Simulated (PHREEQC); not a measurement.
Part of a PHREEQC output (ion-association model, phreeqc.dat) (species under 1e-09 mol/kgw left out):

```
Initial solution 1.

-----------------------------Solution composition------------------------------

	Elements           Molality       Moles

	B                 2.500e-03   2.500e-03
	Cl                6.000e-02   6.000e-02
	F                 5.412e-01   5.412e-01
	N(-3)             1.806e-01   1.806e-01
	Si                9.000e-02   9.000e-02

----------------------------Description of solution----------------------------

                                       pH  =   1.352      Charge balance
                                       pe  =   4.000
    Specific Conductance (µS/cm,  25°C)  = 28488
                        Density (g/cm³)  =   1.00686
                               Volume (L)  =   1.01152
                        Activity of water  =   0.993
                 Ionic strength (mol/kgw)  =   3.255e-01
                       Mass of water (kg)  =   1.000e+00
                 Total alkalinity (eq/kg)  =  -4.206e-01
                       Temperature (°C)  =  25.00
                  Electrical balance (eq)  =  -9.089e-10
 Percent error, 100*(Cat-|An|)/(Cat+|An|)  =  -0.00
                               Iterations  =   8
                                  Total H  = 1.118092e+02
                                  Total O  = 5.551685e+01

----------------------------Distribution of species----------------------------

                                               Log       Log       Log    mole V
   Species          Molality    Activity  Molality  Activity     Gamma  cm³/mol

   H+              5.709e-02   4.449e-02    -1.243    -1.352    -0.108      0.00
   H2O             5.551e+01   9.933e-01     1.744    -0.003     0.000     18.07
B             2.500e-03
   BF4-            1.836e-03   1.344e-03    -2.736    -2.872    -0.135     (0)
   H3BO3           5.519e-04   5.949e-04    -3.258    -3.226     0.033     39.23
   BF3OH-          9.389e-05   6.873e-05    -4.027    -4.163    -0.135     (0)
   BF2(OH)2-       1.784e-05   1.306e-05    -4.749    -4.884    -0.135     (0)
   BF(OH)3-        3.468e-08   2.538e-08    -7.460    -7.595    -0.135     (0)
Cl            6.000e-02
   Cl-             6.000e-02   4.079e-02    -1.222    -1.389    -0.168     18.57
F             5.412e-01
   SiF6-2          8.779e-02   2.201e-02    -1.057    -1.657    -0.601     44.61
   HF              6.635e-03   7.151e-03    -2.178    -2.146     0.033     12.50
   BF4-            1.836e-03   1.344e-03    -2.736    -2.872    -0.135     (0)
   F-              1.606e-04   1.072e-04    -3.794    -3.970    -0.176     -0.81
   BF3OH-          9.389e-05   6.873e-05    -4.027    -4.163    -0.135     (0)
   BF2(OH)2-       1.784e-05   1.306e-05    -4.749    -4.884    -0.135     (0)
   HF2-            4.017e-06   2.941e-06    -5.396    -5.532    -0.135     22.57
   BF(OH)3-        3.468e-08   2.538e-08    -7.460    -7.595    -0.135     (0)
N(-3)         1.806e-01
   NH4+            1.806e-01   1.144e-01    -0.743    -0.941    -0.198     18.32
   NH3             1.360e-09   1.466e-09    -8.866    -8.834     0.033     24.42
Si            9.000e-02
   SiF6-2          8.779e-02   2.201e-02    -1.057    -1.657    -0.601     44.61
   H4SiO4          2.211e-03   2.383e-03    -2.655    -2.623     0.033     52.08

------------------------------Saturation indices-------------------------------

  Phase               SI** log IAP   log K(298 K,   1 atm)

  Chalcedony        0.93     -2.62   -3.55  SiO2
  H2(g)           -10.75    -13.85   -3.10  H2
  H2O(g)           -1.51     -0.00    1.50  H2O
  NH3(g)          -10.63     -8.83    1.80  NH3
  O2(g)           -61.79    -64.68   -2.89  O2
  Quartz            1.36     -2.62   -3.98  SiO2
  SiO2(a)           0.09     -2.62   -2.71  SiO2

**For a gas, SI = log10(fugacity). Fugacity = pressure * phi / 1 atm.
  For ideal gases, phi = 1.
```

Problem. What share of the B does its main species hold, and what mean charge does dissolved B carry?

Solution. BF4- holds 73 % of the B; over all its species the charge per B is -0.78.

No solid was allowed to form. Examples of supersaturated solids here: SiO2(a), Quartz (slow to form). Others may be too. Species that the database lacks are ignored. SiF6-2 is the database's only silicon fluoride. Real BF4- forms and hydrolyses slowly; the run takes it at equilibrium. Rows of some solids may be left out of the saturation table. The pe isn't typed and stays at its default of 4, so the indices of metals, sulfur and redox gases mean little. The printed conductance leaves out ions that have no diffusion coefficient in the database.
